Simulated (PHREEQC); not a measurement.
PHREEQC input (Pitzer model, pitzer.dat):

```
SOLUTION 1
  temp 25
  units mol/kgw
  pH 7 charge
  S(6) 0.088
  Mg 0.088
END
```

Output (species under 1e-12 mol/kgw left out):

```
Initial solution 1.

-----------------------------Solution composition------------------------------

	Elements           Molality       Moles

	Mg                8.800e-02   8.800e-02
	S(6)              8.800e-02   8.800e-02

----------------------------Description of solution----------------------------

                                       pH  =   6.862      Charge balance
                                       pe  =   4.000
    Specific Conductance (µS/cm,  25°C)  = 12968
                        Density (g/cm³)  =   1.00791
                               Volume (L)  =   1.00266
                        Activity of water  =   0.998
                 Ionic strength (mol/kgw)  =   3.520e-01
                       Mass of water (kg)  =   1.000e+00
                 Total alkalinity (eq/kg)  =  -1.029e-17
                       Temperature (°C)  =  25.00
                  Electrical balance (eq)  =  -1.032e-10
 Percent error, 100*(Cat-|An|)/(Cat+|An|)  =  -0.00
                               Iterations  =   6
                         Gamma iterations  =   3
                      Osmotic coefficient  =   0.60317
                         Density of water  =   0.99704
                                  Total H  = 1.110124e+02
                                  Total O  = 5.585822e+01

----------------------------Distribution of species----------------------------

                                                    MacInnes  MacInnes
                                MacInnes       Log       Log       Log    mole V
   Species          Molality    Activity  Molality  Activity     Gamma  cm³/mol

   H+              2.054e-07   1.374e-07    -6.687    -6.862    -0.175      0.00
   OH-             1.340e-07   7.352e-08    -6.873    -7.134    -0.261     -3.19
   H2O             5.551e+01   9.981e-01     1.744    -0.001     0.000     18.07
Mg            8.800e-02
   Mg+2            8.800e-02   1.873e-02    -1.056    -1.727    -0.672    -20.71
   MgOH+           3.233e-07   2.112e-07    -6.490    -6.675    -0.185     (0)
S(6)          8.800e-02
   SO4-2           8.800e-02   1.328e-02    -1.056    -1.877    -0.821     17.23
   HSO4-           2.518e-07   1.738e-07    -6.599    -6.760    -0.161     40.78

------------------------------Saturation indices-------------------------------

  Phase               SI** log IAP   log K(298 K,   1 atm)

  Brucite          -5.11    -15.99  -10.88  Mg(OH)2
  Epsomite         -1.76     -3.61   -1.85  MgSO4:7H2O
  H2O(g)           -1.50     -0.00    1.50  H2O
  Hexahydrite      -2.04     -3.61   -1.57  MgSO4:6H2O
  Kieserite        -3.34     -3.61   -0.27  MgSO4:H2O
  Leonhardite      -2.72     -3.61   -0.89  MgSO4:4H2O
  Pentahydrite     -2.32     -3.61   -1.28  MgSO4:5H2O

**For a gas, SI = log10(fugacity). Fugacity = pressure * phi / 1 atm.
  For ideal gases, phi = 1.
```

No solid was allowed to form. Rows of some solids may be left out of the saturation table. The pe isn't typed and stays at its default of 4, so the indices of metals, sulfur and redox gases mean little.
